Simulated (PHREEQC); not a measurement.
PHREEQC input (ion-association model, phreeqc.dat):

```
SOLUTION 1
  temp 25
  units mol/kgw
  pH 7 charge
  C(4) 0.12
  Na 0.12
  P 0.41
  K 0.82
END
```

Output (species under 1e-10 mol/kgw left out):

```
Initial solution 1.

-----------------------------Solution composition------------------------------

	Elements           Molality       Moles

	C(4)              1.200e-01   1.200e-01
	K                 8.200e-01   8.200e-01
	Na                1.200e-01   1.200e-01
	P                 4.100e-01   4.100e-01

----------------------------Description of solution----------------------------

                                       pH  =   8.352      Charge balance
                                       pe  =   4.000
    Specific Conductance (µS/cm,  25°C)  = 52666
                        Density (g/cm³)  =   1.05878
                               Volume (L)  =   1.02145
                        Activity of water  =   0.976
                 Ionic strength (mol/kgw)  =   1.184e+00
                       Mass of water (kg)  =   1.000e+00
                 Total alkalinity (eq/kg)  =   5.300e-01
                       Total CO2 (mol/kg)  =   1.200e-01
                       Temperature (°C)  =  25.00
                  Electrical balance (eq)  =   3.327e-15
 Percent error, 100*(Cat-|An|)/(Cat+|An|)  =   0.00
                               Iterations  =   9
                                  Total H  = 1.115413e+02
                                  Total O  = 5.750566e+01

----------------------------Distribution of species----------------------------

                                               Log       Log       Log    mole V
   Species          Molality    Activity  Molality  Activity     Gamma  cm³/mol

   OH-             3.920e-06   2.222e-06    -5.407    -5.653    -0.247     -1.82
   H+              6.022e-09   4.448e-09    -8.220    -8.352    -0.132      0.00
   H2O             5.551e+01   9.765e-01     1.744    -0.010     0.000     18.07
C(4)          1.200e-01
   HCO3-           1.114e-01   7.201e-02    -0.953    -1.143    -0.189     28.41
   CO3-2           4.345e-03   7.592e-04    -2.362    -3.120    -0.758     -0.72
   NaHCO3          2.389e-03   3.138e-03    -2.622    -2.503     0.118      1.80
   NaCO3-          1.331e-03   1.096e-03    -2.876    -2.960    -0.085      5.53
   CO2             5.615e-04   7.375e-04    -3.251    -3.132     0.118     34.43
   (CO2)2          7.600e-09   9.982e-09    -8.119    -8.001     0.118     68.87
K             8.200e-01
   K+              7.510e-01   4.435e-01    -0.124    -0.353    -0.229      9.94
   KHPO4-          6.896e-02   4.459e-02    -1.161    -1.351    -0.189     40.45
Na            1.200e-01
   Na+             1.042e-01   7.750e-02    -0.982    -1.111    -0.129     -0.21
   NaHPO4-         1.205e-02   7.792e-03    -1.919    -2.108    -0.189    117.48
   NaHCO3          2.389e-03   3.138e-03    -2.622    -2.503     0.118      1.80
   NaCO3-          1.331e-03   1.096e-03    -2.876    -2.960    -0.085      5.53
P             4.100e-01
   HPO4-2          3.227e-01   5.156e-02    -0.491    -1.288    -0.796     10.70
   KHPO4-          6.896e-02   4.459e-02    -1.161    -1.351    -0.189     40.45
   NaHPO4-         1.205e-02   7.792e-03    -1.919    -2.108    -0.189    117.48
   H2PO4-          5.713e-03   3.694e-03    -2.243    -2.433    -0.189     35.55
   PO4-3           5.941e-04   5.226e-06    -3.226    -5.282    -2.056    -15.44
   H3PO4           1.842e-09   2.419e-09    -8.735    -8.616     0.118     47.41

------------------------------Saturation indices-------------------------------

  Phase               SI** log IAP   log K(298 K,   1 atm)

  CO2(g)           -1.66     -3.13   -1.47  CO2
  H2(g)           -24.75    -27.85   -3.10  H2
  H2O(g)           -1.51     -0.01    1.50  H2O
  O2(g)           -33.80    -36.69   -2.89  O2

**For a gas, SI = log10(fugacity). Fugacity = pressure * phi / 1 atm.
  For ideal gases, phi = 1.
```

No solid was allowed to form. The ionic strength is past about 0.7 mol/kgw, beyond the range of this activity model, so the values are rough. Complexes and solids missing from the database can't appear. Rows of some solids may be left out of the saturation table. The pe isn't typed and stays at its default of 4, so the indices of metals, sulfur and redox gases mean little. The printed conductance leaves out ions that have no diffusion coefficient in the database.
